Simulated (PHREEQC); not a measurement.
PHREEQC input (ion-association model, wateq4f.dat):

```
SOLUTION_SPECIES
  PO4-3 + 3H+ = H3PO4  # constants of phreeqc.dat
    -log_k 21.721
    -delta_h -10.1 kJ
SOLUTION 1
  temp 68
  units mmol/kgw
  pH 7 charge
  P 50.28
  Na 50
  K 0.56
  S(6) 3.1
  Zn 3.1
END
```

Output (species under 1e-08 mol/kgw left out):

```
Initial solution 1.

-----------------------------Solution composition------------------------------

	Elements           Molality       Moles

	K                 5.600e-04   5.600e-04
	Na                5.000e-02   5.000e-02
	P                 5.028e-02   5.028e-02
	S(6)              3.100e-03   3.100e-03
	Zn                3.100e-03   3.100e-03

----------------------------Description of solution----------------------------

                                       pH  =   4.770      Charge balance
                                       pe  =   4.000
                        Activity of water  =   0.998
                 Ionic strength (mol/kgw)  =   6.132e-02
                       Mass of water (kg)  =   1.000e+00
                 Total alkalinity (eq/kg)  =   2.800e-04
                       Temperature (°C)  =  68.00
                  Electrical balance (eq)  =  -2.883e-11
 Percent error, 100*(Cat-|An|)/(Cat+|An|)  =  -0.00
                               Iterations  =   9
                                  Total H  = 1.111127e+02
                                  Total O  = 5.571974e+01

----------------------------Distribution of species----------------------------

                                               Log       Log       Log    mole V
   Species          Molality    Activity  Molality  Activity     Gamma  cm³/mol

   H+              2.034e-05   1.697e-05    -4.692    -4.770    -0.079      0.00
   OH-             1.051e-08   8.223e-09    -7.978    -8.085    -0.107     (0)
   H2O             5.551e+01   9.982e-01     1.744    -0.001     0.000     18.40
K             5.600e-04
   K+              5.527e-04   4.333e-04    -3.258    -3.363    -0.106     (0)
   KSO4-           7.157e-06   5.751e-06    -5.145    -5.240    -0.095     (0)
   KHPO4-          1.895e-07   1.523e-07    -6.722    -6.817    -0.095     (0)
Na            5.000e-02
   Na+             4.968e-02   3.958e-02    -1.304    -1.402    -0.099     (0)
   NaSO4-          3.072e-04   2.469e-04    -3.513    -3.608    -0.095     (0)
   NaHPO4-         1.731e-05   1.391e-05    -4.762    -4.857    -0.095     (0)
P             5.028e-02
   H2PO4-          4.967e-02   3.992e-02    -1.304    -1.399    -0.095     (0)
   HPO4-2          4.411e-04   1.802e-04    -3.355    -3.744    -0.389     (0)
   H3PO4           1.539e-04   1.561e-04    -3.813    -3.807     0.006     (0)
   NaHPO4-         1.731e-05   1.391e-05    -4.762    -4.857    -0.095     (0)
   KHPO4-          1.895e-07   1.523e-07    -6.722    -6.817    -0.095     (0)
S(6)          3.100e-03
   SO4-2           2.413e-03   9.805e-04    -2.617    -3.009    -0.391     (0)
   ZnSO4           3.558e-04   3.608e-04    -3.449    -3.443     0.006     (0)
   NaSO4-          3.072e-04   2.469e-04    -3.513    -3.608    -0.095     (0)
   KSO4-           7.157e-06   5.751e-06    -5.145    -5.240    -0.095     (0)
   HSO4-           5.961e-06   4.733e-06    -5.225    -5.325    -0.100     (0)
   Zn(SO4)2-2      5.412e-06   2.153e-06    -5.267    -5.667    -0.400     (0)
Zn            3.100e-03
   Zn+2            2.737e-03   1.175e-03    -2.563    -2.930    -0.367     (0)
   ZnSO4           3.558e-04   3.608e-04    -3.449    -3.443     0.006     (0)
   Zn(SO4)2-2      5.412e-06   2.153e-06    -5.267    -5.667    -0.400     (0)
   ZnOH+           1.651e-06   1.311e-06    -5.782    -5.882    -0.100     (0)

------------------------------Saturation indices-------------------------------

  Phase               SI** log IAP   log K(341 K,   1 atm)

  Bianchite        -4.16     -5.94   -1.78  ZnSO4:6H2O
  Goslarite        -4.29     -5.94   -1.66  ZnSO4:7H2O
  H2(g)           -17.54    -20.85   -3.31  H2
  H2O(g)           -0.54     -0.00    0.54  H2O
  Mirabilite       -6.46     -5.82    0.64  Na2SO4:10H2O
  O2(g)           -35.46    -38.55   -3.08  O2
  Thenardite       -5.58     -5.81   -0.23  Na2SO4
  Zincite(c)       -2.51      6.61    9.12  ZnO
  Zincosite        -7.17     -5.94    1.24  ZnSO4
  Zn(OH)2-a        -5.84      6.61   12.45  Zn(OH)2
  Zn(OH)2-b        -5.14      6.61   11.75  Zn(OH)2
  Zn(OH)2-c        -5.59      6.61   12.20  Zn(OH)2
  Zn(OH)2-e        -4.89      6.61   11.50  Zn(OH)2
  Zn(OH)2-g        -5.10      6.61   11.71  Zn(OH)2
  Zn2(OH)2SO4      -6.83      0.67    7.50  Zn2(OH)2SO4
  Zn3(PO4)2:4w      1.26    -30.78  -32.04  Zn3(PO4)2:4H2O
  Zn3O(SO4)2      -18.56     -5.27   13.29  ZnO:2ZnSO4
  Zn4(OH)6SO4     -14.51     13.89   28.40  Zn4(OH)6SO4
  ZnMetal         -33.29    -10.93   22.36  Zn
  ZnO(a)           -4.70      6.61   11.31  ZnO
  ZnSO4:H2O        -4.39     -5.94   -1.55  ZnSO4:H2O

**For a gas, SI = log10(fugacity). Fugacity = pressure * phi / 1 atm.
  For ideal gases, phi = 1.
```

Precipitation was switched off in this run. Complexes and solids missing from the database can't appear. H3PO4, which wateq4f.dat lacks, is added to it with the constant of phreeqc.dat. At this temperature some constants are extrapolated from 25 °C, and those without enthalpy data are left unchanged. The database has no phosphate complexes of Zn. Rows of some solids may be left out of the saturation table. The pe isn't typed and stays at its default of 4, so the indices of metals, sulfur and redox gases mean little. Solids whose constants lack an enthalpy keep their 25 °C log K in the table.
